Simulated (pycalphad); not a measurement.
CALPHAD calculation (pycalphad, COST 507 light-alloy database (1999)), 1 atm. The data set is of 1999 and partly superseded. The system is extrapolated from its subsystems; higher-order compounds may be missing. Kinetics are ignored, which matters at the lower temperatures.

Molar enthalpy of Ti-10.68Mn-11.66Fe-1.69Si (at.%) in equilibrium (SER reference):

| T (°C) | H (kJ/mol) | phases |
|---|---|---|
| 1977 | 75.41 | LIQUID |
| 1897 | 71.72 | LIQUID |
| 1817 | 68.03 | LIQUID |
| 1737 | 64.34 | LIQUID |
| 1657 | 60.65 | LIQUID |
| 1577 | 56.97 | LIQUID |
| 1497 | 53.33 | LIQUID |
| 1417 | 49.77 | LIQUID |
| 1337 | 46.33 | LIQUID |
| 1297 | 44.65 | LIQUID |
| 1257 | 43.00 | LIQUID |
| 1177 | 37.29 | LIQUID + BCC_A2 |
| 1097 | 29.68 | BCC_A2 + LIQUID |
| 1057 | 27.44 | BCC_A2 |
| 1017 | 26.15 | BCC_A2 |
| 937 | 23.61 | BCC_A2 |
| 857 | 21.12 | BCC_A2 |
| 777 | 18.36 | BCC_A2 + LAVES_C14 + SI3TI5 |
| 697 | 15.41 | BCC_A2 + LAVES_C14 + SITI3 |
| 617 | 12.63 | BCC_A2 + LAVES_C14 + SITI3 |
| 537 | 9.98 | BCC_A2 + LAVES_C14 + SITI3 |
| 457 | 3.52 | HCP_A3 + LAVES_C14 + SITI3 + FETI |
| 377 | 0.91 | HCP_A3 + LAVES_C14 + SITI3 + FETI |
| 297 | -1.55 | HCP_A3 + LAVES_C14 + FETI + SITI3 |

Cooling from 1257 °C to 1057 °C, across the freezing range, releases 15.6 kJ/mol, or 316 J/g. The slope is 41 J/(mol K) in the liquid and 32 J/(mol K) just below the solidus, where it includes any heat of precipitation. Liquidus 1230 °C, solidus 1084 °C. Changes were sought between steps of 40 K, so a narrower field can be missed.

Database names, with the compositions (at.%) that they take in these runs: LAVES_C14: Ti 35-43 Mn 27-39 Fe 25-30; SI3TI5: Ti 63 Si 37; SITI3: Ti 75 Si 25; FETI: Ti 50 Fe 50. BCC_A2 is bcc; HCP_A3 is hcp.
